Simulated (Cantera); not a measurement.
Predominance diagram of Li at 1000 K against the partial pressures of N2 and Cl2 (log10, bar). Source: NASA polynomial tables (part measured, part estimated), evaluated in Cantera. Candidates: Li(l), LiCl(l), Li3N(s). Only these pure phases compete in this equilibrium. 

```
log p(Cl2) \ log p(N2)
        columns: -16, -15.1, -14.2, -13.3, -12.4, -11.5, -10.6, -9.7, -8.8, -7.9, -7.1, -6.2, -5.3, -4.4, -3.5, -2.6, -1.7, -0.8, 0.1, 1
      0  A A A A A A A A A A A A A A A A A A A A
     -3  A A A A A A A A A A A A A A A A A A A A
     -6  A A A A A A A A A A A A A A A A A A A A
     -9  A A A A A A A A A A A A A A A A A A A A
    -12  A A A A A A A A A A A A A A A A A A A A
    -15  A A A A A A A A A A A A A A A A A A A A
    -18  A A A A A A A A A A A A A A A A A A A A
    -21  A A A A A A A A A A A A A A A A A A A A
    -24  A A A A A A A A A A A A A A A A A A A A
    -27  A A A A A A A A A A A A A A A A A A A A
    -30  A A A A A A A A A A A A A A A A A A A A
    -33  A A A A A A A A A A A A A A A A A A A A
    -36  B B B B B B B B B B B B B B B C C C C C
```

A: LiCl(l); B: Li(l); C: Li3N(s).
